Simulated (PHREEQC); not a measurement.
Alkaline etch or developer: an equilibrium model

Solution (20 °C): 0.13 mol KOH, 0.00038 mol H4SiO4 and 7.2e-05 mol K3PO4 per kg of water. Closed to the air; pH follows from the charge balance.

The numbers come from PHREEQC with the ion-association model, wateq4f.dat.

Each row changes one thing in this solution. Precipitation was switched off in this run.

```csv
case,pH,ionic strength (mol/kgw),H2SiO4-2 (mol/kgw),H3SiO4- (mol/kgw),PO4-3 (mol/kgw),HPO4-2 (mol/kgw),SI of Quartz (SiO2)
as made,13.15,0.131,0.000225,0.000155,6.86e-5,3.16e-6,-3.12
KOH replaced by K2SO4 at the same molality,9.00,0.325,7.79e-9,6.21e-5,1.47e-7,6.46e-5,+0.60
0.082 mol/kgw HBr added,12.72,0.131,0.000132,___,6.34e-5,7.95e-6,-2.48
temperature from 20 to 55 °C,12.13,0.131,0.000192,0.000187,5.74e-5,1.36e-5,-2.95
K3PO4 replaced by K2HPO4 at the same molality,13.15,0.131,0.000225,0.000155,6.86e-5,3.16e-6,-3.12
KOH replaced by KI at the same molality,9.06,0.130,7.26e-9,6.18e-5,1.16e-7,6.59e-5,+0.57
K3PO4 from 7.2e-05 to 7.92e-05 mol/kgw,13.15,0.131,0.000225,0.000155,7.54e-5,3.47e-6,-3.12
diluted 5-fold with water,12.51,0.0261,1.49e-5,6.10e-5,___,3.77e-6,___
```

Task: Complete the blanks.

Result: 
- 0.082 mol/kgw HBr added, H3SiO4- (mol/kgw): 0.000248
- diluted 5-fold with water, PO4-3 (mol/kgw): 1.05e-5
- diluted 5-fold with water, SI of Quartz (SiO2): -2.83

Complexes and solids missing from the database can't appear. Some of these states are supersaturated (in Quartz (slow to form), Chalcedony (slow to form), for instance). H3PO4, which wateq4f.dat lacks, is added to it with the constant of phreeqc.dat. Constants without temperature data keep their 25 °C values here.
